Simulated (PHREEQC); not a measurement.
Leach liquor (model solution)

Solution (25 °C): 78 mmol/kgw H2SO4, 0.25 mmol/kgw FeSO4 and 0.059 mmol/kgw MgSO4. Closed to the air; pH follows from the charge balance.

Model: ion-association model, wateq4f.dat, run in PHREEQC.

### Question
Give the saturation index SI = log(IAP/K) of Epsomite (MgSO4:7H2O), Melanterite (FeSO4:7H2O), before anything precipitates. Which could form?

### Answer
Epsomite -4.90; Melanterite -4.25. All of them are undersaturated. (pH 1.11.)

A positive SI says that a solid can form, not how fast.
